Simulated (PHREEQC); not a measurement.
PHREEQC input (ion-association model, phreeqc.dat):

```
SOLUTION 1
  temp 25
  units mol/kgw
  pH 7 charge
  S(6) 0.01
  Ca 0.01
  P 0.017
  Na 0.0345
  Cl 0.0005
END
```

Output (species under 1e-10 mol/kgw left out):

```
Initial solution 1.

-----------------------------Solution composition------------------------------

	Elements           Molality       Moles

	Ca                1.000e-02   1.000e-02
	Cl                5.000e-04   5.000e-04
	Na                3.450e-02   3.450e-02
	P                 1.700e-02   1.700e-02
	S(6)              1.000e-02   1.000e-02

----------------------------Description of solution----------------------------

                                       pH  =   7.945      Charge balance
                                       pe  =   4.000
    Specific Conductance (µS/cm,  25°C)  = 3633
                        Density (g/cm³)  =   1.00066
                               Volume (L)  =   1.00314
                        Activity of water  =   0.999
                 Ionic strength (mol/kgw)  =   6.378e-02
                       Mass of water (kg)  =   1.000e+00
                 Total alkalinity (eq/kg)  =   1.700e-02
                       Temperature (°C)  =  25.00
                  Electrical balance (eq)  =  -4.163e-17
 Percent error, 100*(Cat-|An|)/(Cat+|An|)  =  -0.00
                               Iterations  =  10
                                  Total H  = 1.110294e+02
                                  Total O  = 5.561422e+01

----------------------------Distribution of species----------------------------

                                               Log       Log       Log    mole V
   Species          Molality    Activity  Molality  Activity     Gamma  cm³/mol

   OH-             1.120e-06   8.900e-07    -5.951    -6.051    -0.100     -3.83
   H+              1.346e-08   1.136e-08    -7.871    -7.945    -0.074      0.00
   H2O             5.551e+01   9.989e-01     1.744    -0.000     0.000     18.07
Ca            1.000e-02
   CaHPO4          4.086e-03   4.146e-03    -2.389    -2.382     0.006     (0)
   Ca+2            3.763e-03   1.667e-03    -2.425    -2.778    -0.354    -17.56
   CaPO4-          1.060e-03   8.636e-04    -2.975    -3.064    -0.089     (0)
   CaSO4           1.048e-03   1.064e-03    -2.980    -2.973     0.006      7.50
   CaH2PO4+        4.345e-05   3.540e-05    -4.362    -4.451    -0.089     (0)
   CaOH+           3.014e-08   2.432e-08    -7.521    -7.614    -0.093     (0)
Cl            5.000e-04
   Cl-             5.000e-04   3.991e-04    -3.301    -3.399    -0.098     18.28
Na            3.450e-02
   Na+             3.360e-02   2.725e-02    -1.474    -1.565    -0.091     -1.17
   NaSO4-          6.016e-04   4.902e-04    -3.221    -3.310    -0.089     15.71
   NaHPO4-         2.959e-04   2.411e-04    -3.529    -3.618    -0.089     38.10
P             1.700e-02
   HPO4-2          1.049e-02   4.537e-03    -1.979    -2.343    -0.364      7.54
   CaHPO4          4.086e-03   4.146e-03    -2.389    -2.382     0.006     (0)
   CaPO4-          1.060e-03   8.636e-04    -2.975    -3.064    -0.089     (0)
   H2PO4-          1.019e-03   8.302e-04    -2.992    -3.081    -0.089     33.49
   NaHPO4-         2.959e-04   2.411e-04    -3.529    -3.618    -0.089     38.10
   CaH2PO4+        4.345e-05   3.540e-05    -4.362    -4.451    -0.089     (0)
   PO4-3           1.336e-06   1.801e-07    -5.874    -6.745    -0.870    -21.43
   H3PO4           1.368e-09   1.388e-09    -8.864    -8.857     0.006     47.41
S(6)          1.000e-02
   SO4-2           8.350e-03   3.589e-03    -2.078    -2.445    -0.367     15.35
   CaSO4           1.048e-03   1.064e-03    -2.980    -2.973     0.006      7.50
   NaSO4-          6.016e-04   4.902e-04    -3.221    -3.310    -0.089     15.71
   HSO4-           4.911e-09   3.964e-09    -8.309    -8.402    -0.093     40.48

------------------------------Saturation indices-------------------------------

  Phase               SI** log IAP   log K(298 K,   1 atm)

  Gypsum           -0.64     -5.22   -4.58  CaSO4:2H2O
  H2(g)           -23.94    -27.04   -3.10  H2
  H2O(g)           -1.50     -0.00    1.50  H2O
  Halite           -6.53     -4.96    1.57  NaCl
  Hydroxyapatite   14.28     10.86   -3.42  Ca5(PO4)3OH
  O2(g)           -35.41    -38.30   -2.89  O2

**For a gas, SI = log10(fugacity). Fugacity = pressure * phi / 1 atm.
  For ideal gases, phi = 1.
```

This is a speciation only: nothing precipitates in the calculation. Saturation is exceeded, for instance for Hydroxyapatite; the values hold only as long as no solid forms. Rows of some solids may be left out of the saturation table. The pe isn't typed and stays at its default of 4, so the indices of metals, sulfur and redox gases mean little.
